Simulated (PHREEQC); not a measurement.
PHREEQC input (ion-association model, wateq4f.dat):

```
SOLUTION_SPECIES
  PO4-3 + 3H+ = H3PO4  # constants of phreeqc.dat
    -log_k 21.721
    -delta_h -10.1 kJ
SOLUTION 1
  temp 83
  units mol/kgw
  pH 7 charge
  P 0.021
  Na 0.098
  F 0.077
  Cl 0.00012
  K 0.00012
END
```

Output (species under 1e-08 mol/kgw left out):

```
Initial solution 1.

-----------------------------Solution composition------------------------------

	Elements           Molality       Moles

	Cl                1.200e-04   1.200e-04
	F                 7.700e-02   7.700e-02
	K                 1.200e-04   1.200e-04
	Na                9.800e-02   9.800e-02
	P                 2.100e-02   2.100e-02

----------------------------Description of solution----------------------------

                                       pH  =   5.468      Charge balance
                                       pe  =   4.000
                        Activity of water  =   0.997
                 Ionic strength (mol/kgw)  =   9.691e-02
                       Mass of water (kg)  =   1.000e+00
                 Total alkalinity (eq/kg)  =   4.694e-19
                       Temperature (°C)  =  83.00
                  Electrical balance (eq)  =  -2.681e-17
 Percent error, 100*(Cat-|An|)/(Cat+|An|)  =  -0.00
                               Iterations  =   8
                                  Total H  = 1.110544e+02
                                  Total O  = 5.559022e+01

----------------------------Distribution of species----------------------------

                                               Log       Log       Log    mole V
   Species          Molality    Activity  Molality  Activity     Gamma  cm³/mol

   H+              4.201e-06   3.400e-06    -5.377    -5.468    -0.092      0.00
   OH-             1.102e-07   8.154e-08    -6.958    -7.089    -0.131     (0)
   H2O             5.551e+01   9.967e-01     1.744    -0.001     0.000     18.58
Cl            1.200e-04
   Cl-             1.200e-04   8.909e-05    -3.921    -4.050    -0.129     (0)
F             7.700e-02
   F-              7.338e-02   5.429e-02    -1.134    -1.265    -0.131     (0)
   NaF             2.225e-03   2.275e-03    -2.653    -2.643     0.010     (0)
   HF              8.544e-04   8.737e-04    -3.068    -3.059     0.010     (0)
   HF2-            2.722e-04   2.014e-04    -3.565    -3.696    -0.131     (0)
   H2F2            1.954e-07   1.998e-07    -6.709    -6.699     0.010     (0)
K             1.200e-04
   K+              1.199e-04   8.903e-05    -3.921    -4.050    -0.129     (0)
   KHPO4-          8.256e-08   6.349e-08    -7.083    -7.197    -0.114     (0)
Na            9.800e-02
   Na+             9.571e-02   7.282e-02    -1.019    -1.138    -0.119     (0)
   NaF             2.225e-03   2.275e-03    -2.653    -2.643     0.010     (0)
   NaHPO4-         6.753e-05   5.193e-05    -4.170    -4.285    -0.114     (0)
P             2.100e-02
   H2PO4-          1.984e-02   1.526e-02    -1.702    -1.817    -0.114     (0)
   HPO4-2          1.077e-03   3.657e-04    -2.968    -3.437    -0.469     (0)
   NaHPO4-         6.753e-05   5.193e-05    -4.170    -4.285    -0.114     (0)
   H3PO4           1.333e-05   1.363e-05    -4.875    -4.866     0.010     (0)
   KHPO4-          8.256e-08   6.349e-08    -7.083    -7.197    -0.114     (0)

------------------------------Saturation indices-------------------------------

  Phase               SI** log IAP   log K(356 K,   1 atm)

  H2(g)           -18.94    -22.30   -3.36  H2
  H2O(g)           -0.26     -0.00    0.25  H2O
  Halite           -6.88     -5.19    1.69  NaCl
  O2(g)           -29.01    -32.12   -3.11  O2

**For a gas, SI = log10(fugacity). Fugacity = pressure * phi / 1 atm.
  For ideal gases, phi = 1.
```

This is a speciation only: nothing precipitates in the calculation. Species that the database lacks are ignored. H3PO4, which wateq4f.dat lacks, is added to it with the constant of phreeqc.dat. Constants without temperature data keep their 25 °C values here. Rows of some solids may be left out of the saturation table. The pe isn't typed and stays at its default of 4, so the indices of metals, sulfur and redox gases mean little. Solids whose constants lack an enthalpy keep their 25 °C log K in the table.
